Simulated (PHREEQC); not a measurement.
Part of a PHREEQC output (Pitzer model, pitzer.dat) (species under 1e-09 mol/kgw left out):

```
Initial solution 1.

-----------------------------Solution composition------------------------------

	Elements           Molality       Moles

	K                 2.000e-04   2.000e-04
	Na                1.700e-02   1.700e-02
	Si                1.000e-04   1.000e-04

----------------------------Description of solution----------------------------

                                       pH  =  11.309      Charge balance
                                       pe  =   4.000
    Specific Conductance (µS/cm,  55°C)  = 6827
                        Density (g/cm³)  =   0.98644
                               Volume (L)  =   1.01446
                        Activity of water  =   0.999
                 Ionic strength (mol/kgw)  =   1.721e-02
                       Mass of water (kg)  =   1.000e+00
                 Total alkalinity (eq/kg)  =   1.720e-02
                       Temperature (°C)  =  55.00
                  Electrical balance (eq)  =   7.898e-12
 Percent error, 100*(Cat-|An|)/(Cat+|An|)  =   0.00
                               Iterations  =  14
                         Gamma iterations  =   3
                      Osmotic coefficient  =   0.95819
                         Density of water  =   0.98569
                                  Total H  = 1.110298e+02
                                  Total O  = 5.552371e+01

----------------------------Distribution of species----------------------------

                                                    MacInnes  MacInnes
                                MacInnes       Log       Log       Log    mole V
   Species          Molality    Activity  Molality  Activity     Gamma  cm³/mol

   OH-             1.709e-02   1.489e-02    -1.767    -1.827    -0.060     -3.72
   H2O             5.551e+01   9.994e-01     1.744    -0.000     0.000     18.28
K             2.000e-04
   K+              2.000e-04   1.748e-04    -3.699    -3.757    -0.058      9.77
Na            1.700e-02
   Na+             1.700e-02   1.483e-02    -1.770    -1.829    -0.059     -0.26
Si            1.000e-04
   H3SiO4-         8.876e-05   7.648e-05    -4.052    -4.116    -0.065     28.16
   H2SiO4-2        1.017e-05   5.439e-06    -4.993    -5.264    -0.272     (0)
   H4SiO4          1.069e-06   1.071e-06    -5.971    -5.970     0.001     50.28

------------------------------Saturation indices-------------------------------

  Phase               SI** log IAP   log K(328 K,   1 atm)

  Chalcedony       -2.74     -5.97   -3.23  SiO2
  H2O(g)           -0.81     -0.00    0.81  H2O
  Quartz           -2.39     -5.97   -3.58  SiO2
  SiO2(a)          -3.54     -5.97   -2.43  SiO2

**For a gas, SI = log10(fugacity). Fugacity = pressure * phi / 1 atm.
  For ideal gases, phi = 1.
```

What share of the Si does its main species hold, and what mean charge does dissolved Si carry?

H3SiO4- holds 89 % of the Si; over all its species the charge per Si is -1.09.

Precipitation was switched off in this run. Complexes and solids missing from the database can't appear. Constants without temperature data keep their 25 °C values here. Rows of some solids may be left out of the saturation table. The pe isn't typed and stays at its default of 4, so the indices of metals, sulfur and redox gases mean little. Solids whose constants lack an enthalpy keep their 25 °C log K in the table.
